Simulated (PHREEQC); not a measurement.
0.95 g of hydrous ferric oxide (600 m²/g; 0.2 weak and 0.005 strong sites per Fe, Dzombak-Morel constants, diffuse double layer) in 1 kg of water with 0.005 mol/kgw of an inert sodium salt and 4.3 mmol/kgw CaCl2, at 25 °C; the pH is set by adding NaOH or the inert anion's acid. Oxygen is held at 0.21 atm. The system is closed to CO2. No solid was allowed to form.

Base run: PHREEQC, ion-association model, wateq4f.dat. Each further column changes one thing. The table gives surface potential ψ (mV).

```tsv
pH	base	background salt from 0.005 to 0.0005 mol/kgw	oxide from 0.95 to 4.8 g/kgw	0.0025 mol/kgw CdCl2 added
4	176	180	174	172
4.5	163	166	161	159
5	146	149	145	144
6	107	109	107	107
6.5	85	86	85	90
7	62	63	62	81
7.5	39	40	39	79
8.5	15	16	8	76
9	13	14	-3	75
9.5	12	13	-19	71
10	12	13	-39	64
11	10	11	-82	37
11.5	9	10	-97	22
12	7	8	-101	11
```

 In at least one series the solution becomes supersaturated in solids that the run did not let form, among them Cd(OH)2, CdOHCl.
